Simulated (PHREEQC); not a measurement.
PHREEQC input (ion-association model, wateq4f.dat):

```
SOLUTION 1
  temp 25
  units mmol/kgw
  pH 7 charge
  Si 0.069
END
```

Output (species under 1e-08 mol/kgw left out):

```
Initial solution 1.

-----------------------------Solution composition------------------------------

	Elements           Molality       Moles

	Si                6.900e-05   6.900e-05

----------------------------Description of solution----------------------------

                                       pH  =   6.848      Charge balance
                                       pe  =   4.000
                        Activity of water  =   1.000
                 Ionic strength (mol/kgw)  =   1.421e-07
                       Mass of water (kg)  =   1.000e+00
                 Total alkalinity (eq/kg)  =  -8.262e-17
                       Temperature (°C)  =  25.00
                  Electrical balance (eq)  =   8.262e-17
 Percent error, 100*(Cat-|An|)/(Cat+|An|)  =   0.00
                               Iterations  =   3
                                  Total H  = 1.110127e+02
                                  Total O  = 5.550649e+01

----------------------------Distribution of species----------------------------

                                               Log       Log       Log    mole V
   Species          Molality    Activity  Molality  Activity     Gamma  cm³/mol

   H+              1.421e-07   1.420e-07    -6.847    -6.848    -0.000      0.00
   OH-             7.051e-08   7.048e-08    -7.152    -7.152    -0.000     (0)
   H2O             5.551e+01   1.000e+00     1.744    -0.000     0.000     18.07
Si            6.900e-05
   H4SiO4          6.893e-05   6.893e-05    -4.162    -4.162     0.000     (0)
   H3SiO4-         7.159e-08   7.156e-08    -7.145    -7.145    -0.000     (0)

------------------------------Saturation indices-------------------------------

  Phase               SI** log IAP   log K(298 K,   1 atm)

  Chalcedony       -0.61     -4.16   -3.55  SiO2
  Cristobalite     -0.57     -4.16   -3.59  SiO2
  H2(g)           -21.70    -24.85   -3.15  H2
  H2O(g)           -1.51     -0.00    1.51  H2O
  O2(g)           -39.80    -42.69   -2.89  O2
  Quartz           -0.18     -4.16   -3.98  SiO2
  Silicagel        -1.14     -4.16   -3.02  SiO2
  SiO2(a)          -1.45     -4.16   -2.71  SiO2

**For a gas, SI = log10(fugacity). Fugacity = pressure * phi / 1 atm.
  For ideal gases, phi = 1.
```

Precipitation was switched off in this run. Species that the database lacks are ignored. Rows of some solids may be left out of the saturation table. The pe isn't typed and stays at its default of 4, so the indices of metals, sulfur and redox gases mean little.
